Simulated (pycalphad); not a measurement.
## Phase fractions of Si-2.938Al-29.15Cu-56.79Mg (wt.%)

CALPHAD calculation (pycalphad, COST 507 light-alloy database (1999)), 1 atm. The data set is of 1999 and partly superseded. Not assessed as a whole: an extrapolation from subsystems, which can miss ternary compounds. Amounts are mole fractions of atoms. Diffusion is slow at the low end, where real alloys seldom reach equilibrium.

| T (°C) | LIQUID | MG2SI | LAVES_C15 | HCP_A3 | CUMG2 |
|---|---|---|---|---|---|
| 852 | 1.000 | - | - | - | - |
| 802 | 0.930 | 0.070 | - | - | - |
| 752 | 0.855 | 0.145 | - | - | - |
| 702 | 0.798 | 0.202 | - | - | - |
| 652 | 0.755 | 0.245 | - | - | - |
| 602 | 0.714 | 0.279 | 0.007 | - | - |
| 552 | 0.620 | 0.312 | 0.068 | - | - |
| 502 | 0.557 | 0.333 | 0.110 | - | - |
| 452 | - | 0.359 | 0.170 | 0.294 | 0.177 |
| 402 | - | 0.360 | 0.167 | 0.291 | 0.183 |
| 352 | - | 0.360 | 0.164 | 0.288 | 0.189 |
| 302 | - | 0.360 | 0.161 | 0.285 | 0.194 |
| 252 | - | 0.360 | 0.159 | 0.283 | 0.199 |
| 202 | - | 0.360 | 0.156 | 0.280 | 0.204 |
| 152 | - | 0.360 | 0.154 | 0.278 | 0.208 |
| 102 | - | 0.360 | 0.151 | 0.275 | 0.213 |

Database names, with the compositions (at.%) that they take in these runs: MG2SI: Mg 67 Si 33; LAVES_C15: Cu 44-47 Mg 33 Al 19-22; CUMG2: Mg 67 Cu 33. HCP_A3 is hcp.
